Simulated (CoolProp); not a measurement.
The fluid at 298.15 K and 0.0609 MPa (gas) is heated at constant pressure to 381.3 K. The same conditions are run with several fluids, on thermodynamics alone (safety and materials aside).

Model: reference Helmholtz-energy equation of state of each fluid (R11: Jacobsen 1992; nitrogen: Span 2000; n-perfluorobutane: Gao 2022; cis-2-butene: Lemmon 2005; 1-butene: Lemmon 2005), in CoolProp.

| fluid | heat (kJ/kg) | final density (kg/m³) |
|---|---|---|
| R11 | [?] | [?] |
| nitrogen | [?] | [?] |
| n-perfluorobutane | 75.4 | [?] |
| cis-2-butene | 134 | 1.09 |
| 1-butene | [?] | 1.09 |

Question: Complete the blanks.

Answer: 
- R11, heat (kJ/kg): 50.9
- R11, final density (kg/m³): 2.66
- nitrogen, heat (kJ/kg): 86.6
- nitrogen, final density (kg/m³): 0.538
- n-perfluorobutane, final density (kg/m³): 4.61
- 1-butene, heat (kJ/kg): 141
